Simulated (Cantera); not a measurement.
Feed: 1 mol Fe₃O₄, 1.7 mol H₂O, a varied amount of O₂, 0.37 mol HCl, equilibrated at 100000 Pa.

Cantera equilibrium calculation (NASA polynomials, part measured and part estimated; ideal gas, pure solids and liquids). Candidate condensed phases: Fe, FeCl₂, FeCl₃, FeO, Fe(OH)₂, Fe(OH)₃, Fe₂O₃, Fe₃O₄, H₂O; 22 gas species. Mutual solubility and eutectic melting of coexisting phases are not modelled. Condensed phases not in the tables: FeOCl. The numbers say what is thermodynamically allowed, not how fast it happens.

Stable condensed phases, one row left out:

```
T in °C \ n(O₂) in mol
         0.016 0.024 0.036 0.054 0.082  0.12  0.19  0.28  0.43  0.64  0.97   1.5   2.2
   1425      A     A     A     A     A     A     A     A     A     A     A     B     C
   1350      A     A     A     A     A     A     A     B     B     C     C     C     C
   1200      B     B     B     B     B     B     B     C     C     C     C     C     C
   1125      B     B     B     B     B     B     B     C     C     C     C     C     C
   1050      B     B     B     B     B     B     B     C     C     C     C     C     C
    975      B     B     B     B     B     B     B     C     C     C     C     C     C
    900      B     B     B     B     B     B     B     C     C     C     C     C     C
    825      B     B     B     B     B     B     B     C     C     C     C     C     C
    750      B     B     B     B     B     B     B     C     C     C     C     C     C
    675      B     B     B     B     B     B     B     C     C     C     C     C     C
    600      B     B     B     B     B     B     B     C     C     C     C     C     C
```

A: Fe₃O₄; B: Fe₂O₃ + Fe₃O₄; C: Fe₂O₃.

Task: Give the row for 1275 °C.

Result: 0.016: Fe₃O₄; 0.024: Fe₃O₄; 0.036: Fe₂O₃ + Fe₃O₄; 0.054: Fe₂O₃ + Fe₃O₄; 0.082: Fe₂O₃ + Fe₃O₄; 0.12: Fe₂O₃ + Fe₃O₄; 0.19: Fe₂O₃ + Fe₃O₄; 0.28: Fe₂O₃ + Fe₃O₄; 0.43: Fe₂O₃; 0.64: Fe₂O₃; 0.97: Fe₂O₃; 1.5: Fe₂O₃; 2.2: Fe₂O₃.
